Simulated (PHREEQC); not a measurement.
Part of a PHREEQC output (Pitzer model, pitzer.dat) (species under 1e-09 mol/kgw left out):

```
Initial solution 1.

-----------------------------Solution composition------------------------------

	Elements           Molality       Moles

	B                 9.300e-03   9.300e-03
	C(4)              9.500e-01   9.500e-01
	Na                1.900e+00   1.900e+00

----------------------------Description of solution----------------------------

                                       pH  =  11.416      Charge balance
                                       pe  =   4.000
    Specific Conductance (µS/cm,  25°C)  = 74952
                        Density (g/cm³)  =   1.09275
                               Volume (L)  =   1.00801
                        Activity of water  =   0.965
                 Ionic strength (mol/kgw)  =   2.837e+00
                       Mass of water (kg)  =   1.000e+00
                 Total alkalinity (eq/kg)  =   1.900e+00
                       Total CO2 (mol/kg)  =   9.500e-01
                       Temperature (°C)  =  25.00
                  Electrical balance (eq)  =  -8.439e-10
 Percent error, 100*(Cat-|An|)/(Cat+|An|)  =  -0.00
                               Iterations  =  22
                         Gamma iterations  =   5
                      Osmotic coefficient  =   0.68299
                         Density of water  =   0.99704
                                  Total H  = 1.110661e+02
                                  Total O  = 5.839698e+01

----------------------------Distribution of species----------------------------

                                                    MacInnes  MacInnes
                                MacInnes       Log       Log       Log    mole V
   Species          Molality    Activity  Molality  Activity     Gamma  cm³/mol

   OH-             3.592e-03   2.547e-03    -2.445    -2.594    -0.149      0.54
   H2O             5.551e+01   9.654e-01     1.744    -0.015     0.000     18.07
B             9.300e-03
   B(OH)4-         9.268e-03   3.213e-03    -2.033    -2.493    -0.460     (0)
   B(OH)3          3.200e-05   2.213e-05    -4.495    -4.655    -0.160     39.23
C(4)          9.500e-01
   CO3-2           9.371e-01   5.785e-02    -0.028    -1.238    -1.209      4.08
   HCO3-           1.286e-02   4.847e-03    -1.891    -2.315    -0.424     30.99
   CO2             3.060e-08   4.227e-08    -7.514    -7.374     0.140     34.43
Na            1.900e+00
   Na+             1.900e+00   8.735e-01     0.279    -0.059    -0.338      0.43

------------------------------Saturation indices-------------------------------

  Phase               SI** log IAP   log K(298 K,   1 atm)

  Borax            -8.45      4.02   12.46  Na2(B4O5(OH)4):8H2O
  Boric_acid,s     -4.62     -4.65   -0.03  B(OH)3
  CO2(g)           -5.91     -7.37   -1.47  CO2
  H2O(g)           -1.52     -0.02    1.50  H2O
  NaB5O8:5H2O     -17.78    -11.89    5.89  NaB5O8:5H2O
  NaBO2:4H2O       -2.91      6.66    9.57  NaBO2:4H2O
  Nahcolite        -1.97    -12.71  -10.74  NaHCO3
  Natron           -0.68     -1.51   -0.82  Na2CO3:10H2O
  Trona            -2.71    -14.10  -11.38  Na3H(CO3)2:2H2O

**For a gas, SI = log10(fugacity). Fugacity = pressure * phi / 1 atm.
  For ideal gases, phi = 1.
```

Problem. What share of the C does its main species hold, and what mean charge does dissolved C carry?

Solution. CO3-2 holds 99 % of the C; over all its species the charge per C is -1.99.

No solid was allowed to form. Complexes and solids missing from the database can't appear. In brines, pH and single-ion activities rest on the MacInnes convention. Rows of some solids may be left out of the saturation table. The pe isn't typed and stays at its default of 4, so the indices of metals, sulfur and redox gases mean little.
